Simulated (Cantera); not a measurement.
## Counterflow diffusion flame

A counterflow diffusion flame at 77000 Pa, nozzles 20 mm apart: fuel side 100 % C₂H₄ at 400 K, oxidiser side 26.0 % O₂, 74.0 % N₂ at 800 K, fuel mass flux 1.5 times the oxidiser's; mixture-averaged transport, no radiation.

Cantera simulation using GRI-Mech 3.0 (53 species, 325 reactions); the numbers are that mechanism's predictions, not measurements. GRI-Mech 3.0 was tuned for natural gas; its chemistry of ethylene as a main component is partial and can be far from experiment. GRI-Mech 3.0 has no aromatics or soot, which form on the fuel side of real flames. The maximum strain rate includes the flame's own expansion and is several times the mean.

```json
[
 {"oxidiser flux (kg/m²/s)": "0.19", "max strain (1/s)": "301", "mean strain (1/s)": "50.2", "T max (K)": "2488", "peak x OH": "0.0177", "peak x H": "0.01000", "peak x NO": "0.00103", "peak x CO": "0.162", "peak x C₂H₂": "0.114"},
 {"oxidiser flux (kg/m²/s)": "0.28", "max strain (1/s)": "432", "mean strain (1/s)": "74.0", "T max (K)": "2468", "peak x OH": "0.0174", "peak x H": "0.0104", "peak x NO": "0.000890", "peak x CO": "0.157", "peak x C₂H₂": "0.114"},
 {"oxidiser flux (kg/m²/s)": "0.4", "max strain (1/s)": "604", "mean strain (1/s)": "106", "T max (K)": "2458", "peak x OH": "0.0174", "peak x H": "0.0110", "peak x NO": "0.000812", "peak x CO": "0.153", "peak x C₂H₂": "0.114"},
 {"oxidiser flux (kg/m²/s)": "0.57", "max strain (1/s)": "840", "mean strain (1/s)": "151", "T max (K)": "2443", "peak x OH": "0.0172", "peak x H": "0.0114", "peak x NO": "0.000739", "peak x CO": "0.150", "peak x C₂H₂": "0.113"},
 {"oxidiser flux (kg/m²/s)": "0.82", "max strain (1/s)": "1180", "mean strain (1/s)": "217", "T max (K)": "2426", "peak x OH": "0.0169", "peak x H": "0.0119", "peak x NO": "0.000670", "peak x CO": "0.146", "peak x C₂H₂": "0.113"},
 {"oxidiser flux (kg/m²/s)": "1.2", "max strain (1/s)": "1680", "mean strain (1/s)": "317", "T max (K)": "2408", "peak x OH": "0.0165", "peak x H": "0.0123", "peak x NO": "0.000598", "peak x CO": "0.143", "peak x C₂H₂": "0.112"},
 {"oxidiser flux (kg/m²/s)": "1.7", "max strain (1/s)": "2330", "mean strain (1/s)": "449", "T max (K)": "2388", "peak x OH": "0.0161", "peak x H": "0.0127", "peak x NO": "0.000528", "peak x CO": "0.139", "peak x C₂H₂": "0.110"},
 {"oxidiser flux (kg/m²/s)": "2.4", "max strain (1/s)": "3210", "mean strain (1/s)": "634", "T max (K)": "2364", "peak x OH": "0.0156", "peak x H": "0.0129", "peak x NO": "0.000453", "peak x CO": "0.137", "peak x C₂H₂": "0.108"},
 {"oxidiser flux (kg/m²/s)": "3.5", "max strain (1/s)": "4550", "mean strain (1/s)": "925", "T max (K)": "2332", "peak x OH": "0.0149", "peak x H": "0.0131", "peak x NO": "0.000367", "peak x CO": "0.134", "peak x C₂H₂": "0.105"}
]
```
x: mole fraction; the columns are a selection and need not sum to one.
